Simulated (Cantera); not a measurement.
What does this Cantera script print?

```python
import numpy as np
import cantera as ct

gas = ct.Solution("gri30.yaml")
gas.TPX = 375, 100000, {'C2H4': 1, 'O2': 2.14, 'N2': 8.06}
flame = ct.FreeFlame(gas, width=0.04)
flame.set_refine_criteria(ratio=3, slope=0.08, curve=0.16)
flame.transport_model = "mixture-averaged"
flame.solve(loglevel=0, auto=True)
z, T = flame.grid, flame.T
thick = (T[-1] - T[0]) / np.gradient(T, z).max()
show = ['C2H4', 'O2', 'C2H', 'C2H2', 'CH2O', 'HO2']
print(f"laminar burning velocity  {flame.velocity[0] * 100:.3f} cm/s")
print(f"burnt temperature         {T[-1]:.1f} K")
print(f"thermal thickness         {thick * 1e3:.4f} mm")
print(f"grid points               {len(z)}")
z0 = z[flame.heat_release_rate.argmax()]
print(f"{'z/mm':>9s}{'T/K':>9s}{'u/(m/s)':>9s}" + "".join(f"{s:>11s}" for s in show))
rows = []
for k in (-3, -2, -1.5, -1, -0.5, -0.25, 0, 0.25, 0.5, 1, 2, 4, 8):
    zz = z0 + k * thick
    rows.append([k * thick, np.interp(zz, z, T), np.interp(zz, z, flame.velocity),
                 *(np.interp(zz, z, flame.X[gas.species_index(s)]) for s in show)])
    print(f"{rows[-1][0] * 1e3:9.3f}{rows[-1][1]:9.1f}{rows[-1][2]:9.3f}" + "".join(f"{x:11.3e}" for x in rows[-1][3:]))
```

Output:

```
laminar burning velocity  116.555 cm/s
burnt temperature         2284.3 K
thermal thickness         0.2363 mm
grid points               150
     z/mm      T/K  u/(m/s)       C2H4         O2        C2H       C2H2       CH2O        HO2
   -0.709    375.0    1.166  8.923e-02  1.909e-01  1.868e-27  9.730e-09  2.303e-08  5.543e-08
   -0.473    375.3    1.168  8.912e-02  1.907e-01  2.932e-25  9.114e-08  2.225e-07  4.332e-07
   -0.354    377.0    1.177  8.890e-02  1.902e-01  9.779e-23  9.807e-07  2.481e-06  3.440e-06
   -0.236    394.3    1.238  8.811e-02  1.880e-01  9.771e-20  1.395e-05  3.554e-05  3.476e-05
   -0.118    689.6    2.214  7.666e-02  1.640e-01  8.808e-12  5.408e-04  1.146e-03  6.023e-04
   -0.059   1130.5    3.714  5.268e-02  1.237e-01  3.757e-08  2.150e-03  2.303e-03  8.138e-04
    0.000   1562.9    5.258  2.284e-02  7.699e-02  2.414e-06  5.337e-03  1.324e-03  4.160e-04
    0.059   1856.8    6.341  5.218e-03  4.205e-02  1.350e-05  6.040e-03  4.334e-04  8.619e-05
    0.118   2016.9    6.919  6.286e-04  2.146e-02  1.548e-05  2.966e-03  1.601e-04  1.631e-05
    0.236   2111.1    7.224  2.858e-06  6.264e-03  1.885e-06  2.008e-04  1.281e-05  1.834e-06
    0.473   2140.3    7.285  1.273e-10  2.137e-03  7.375e-09  7.031e-07  4.107e-08  6.988e-07
    0.945   2164.7    7.348  2.116e-14  1.502e-03  2.060e-12  2.051e-10  1.341e-09  5.172e-07
    1.890   2195.1    7.435  1.272e-18  1.075e-03  1.253e-16  1.384e-14  1.376e-09  3.801e-07
```

Detailed kinetics in Cantera: GRI-Mech 3.0 (53 species, 325 reactions). GRI-Mech 3.0 was tuned for natural gas; its chemistry of ethylene as a main component is partial and can be far from experiment. Burning velocities carry a grid error of a few per cent, more on coarse grids.
